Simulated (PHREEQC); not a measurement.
Part of a PHREEQC output (ion-association model, phreeqc.dat) (species under 1e-09 mol/kgw left out):

```
Initial solution 1.

-----------------------------Solution composition------------------------------

	Elements           Molality       Moles

	Cl                2.200e-02   2.200e-02
	Cu(2)             1.100e-02   1.100e-02
	N(5)              2.700e-01   2.700e-01

----------------------------Description of solution----------------------------

                                       pH  =   0.675      Charge balance
                                       pe  =   4.000
    Specific Conductance (µS/cm,  25°C)  = 87913
                        Density (g/cm³)  =   1.00722
                               Volume (L)  =   1.01119
                        Activity of water  =   0.990
                 Ionic strength (mol/kgw)  =   3.026e-01
                       Mass of water (kg)  =   1.000e+00
                 Total alkalinity (eq/kg)  =  -2.700e-01
                       Temperature (°C)  =  25.00
                  Electrical balance (eq)  =   1.221e-12
 Percent error, 100*(Cat-|An|)/(Cat+|An|)  =   0.00
                               Iterations  =   8
                                  Total H  = 1.112824e+02
                                  Total O  = 5.631622e+01

----------------------------Distribution of species----------------------------

                                               Log       Log       Log    mole V
   Species          Molality    Activity  Molality  Activity     Gamma  cm³/mol

   H+              2.700e-01   2.111e-01    -0.569    -0.675    -0.107      0.00
   H2O             5.551e+01   9.903e-01     1.744    -0.004     0.000     18.07
Cl            2.200e-02
   Cl-             2.181e-02   1.494e-02    -1.661    -1.826    -0.164     18.55
   CuCl+           1.832e-04   1.259e-04    -3.737    -3.900    -0.163      1.31
   CuCl2           9.425e-07   1.010e-06    -6.026    -5.995     0.030     31.02
Cu(2)         1.100e-02
   Cu+2            1.082e-02   3.130e-03    -1.966    -2.504    -0.538    -25.62
   CuCl+           1.832e-04   1.259e-04    -3.737    -3.900    -0.163      1.31
   CuCl2           9.425e-07   1.010e-06    -6.026    -5.995     0.030     31.02
N(5)          2.700e-01
   NO3-            2.700e-01   1.776e-01    -0.569    -0.751    -0.182     30.01

------------------------------Saturation indices-------------------------------

  Phase               SI** log IAP   log K(298 K,   1 atm)

  H2(g)            -9.40    -12.50   -3.10  H2
  H2O(g)           -1.51     -0.00    1.50  H2O
  O2(g)           -64.49    -67.39   -2.89  O2

**For a gas, SI = log10(fugacity). Fugacity = pressure * phi / 1 atm.
  For ideal gases, phi = 1.
```

Q: What share of the Cu does its main species hold, and what mean charge does dissolved Cu carry?

A: Cu+2 holds 98 % of the Cu; over all its species the charge per Cu is 1.98.

No solid was allowed to form. Rows of some solids may be left out of the saturation table. The pe isn't typed and stays at its default of 4, so the indices of metals, sulfur and redox gases mean little.
